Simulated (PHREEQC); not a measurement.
# Acid mine or pickling water (model solution)

A made-up water analysis in mg/kgw, 20 °C, pH 2.85, pe 10.6:

| constituent | mg/kgw |
|---|---|
| Na | 19.9 |
| K | 2.69 |
| Ca | 23.4 |
| Mg | 36.2 |
| Cl | 65.3 |
| S(6) as SO4 | 286 |
| Ba | 2.75 |
| Zn | 0.227 |

Valence states are taken as typed.

The numbers come from PHREEQC with the ion-association model, phreeqc.dat.

### Question
Give the saturation index SI = log(IAP/K) of Barite (BaSO4), Gypsum (CaSO4:2H2O), before anything precipitates. Which could form?

### Answer
Barite +2.03; Gypsum -1.70. Supersaturated: Barite. (pH 2.85.)
